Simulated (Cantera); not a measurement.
Feed: 1 mol Ti(NMe₂)₄, 13 mol O₂, 260 mol H₂, 12 mol H₂O, at 1652 °C and 0.000290 bar.

These are equilibrium values from Cantera (NASA tables, ideal gas, pure condensed phases), not measurements of a reactor. Candidate condensed phases: C, C₆H₆, C₇H₈, C₈H₁₈, H₂O, Ti, TiC, TiN, TiO, TiO₂, Ti₂O₃, Ti₃O₅, Ti₄O₇; 139 gas species. The feed counts by its element totals alone. Condensed phases not in the tables: Magnéli phases beyond Ti₄O₇. Rates play no part.

Base state: H₂ 0.823, H₂O 0.0924, H 0.0509, CO 0.0258, N₂ 0.00663, CO₂ 0.000674, OH 0.000494, TiO₂ 0.000157 (mole fractions); condensed: Ti₄O₇(s).

Problem. What changes in the equilibrium state with this change: temperature from 1652 °C to 1025 °C?

Solution. 
| species | before | after |
|---|---|---|
| H₂ | 0.823 | 0.872 |
| H₂O | 0.0924 | 0.0937 |
| CO | 0.0258 | 0.0256 |
| H | 0.0509 | 5.89e-5 |
| TiO₂ | 0.000157 | <1e-9 |
| O | 2.28e-5 | <1e-9 |
| TiO | 1.46e-5 | <1e-9 |
| OH | 0.000494 | 8.19e-8 |
| CO₂ | 0.000674 | 0.00157 |
| N₂ | 0.00663 | 0.00680 |
| Ti₄O₇(s), mol | 0.237 | 0 |
| TiO₂(rutile), mol | 0 | 1.00 |

Problem. What changes in the equilibrium state with this change: temperature from 1652 °C to 777 °C?

Solution. 
| species | before | after |
|---|---|---|
| H₂ | 0.823 | 0.874 |
| H₂O | 0.0924 | 0.0922 |
| CO | 0.0258 | 0.0242 |
| H | 0.0509 | 4.45e-7 |
| CO₂ | 0.000674 | 0.00301 |
| TiO₂ | 0.000157 | <1e-9 |
| OH | 0.000494 | <1e-9 |
| O | 2.28e-5 | <1e-9 |
| TiO | 1.46e-5 | <1e-9 |
| N₂ | 0.00663 | 0.00680 |
| Ti₄O₇(s), mol | 0.237 | 0 |
| TiO₂(rutile), mol | 0 | 1.00 |
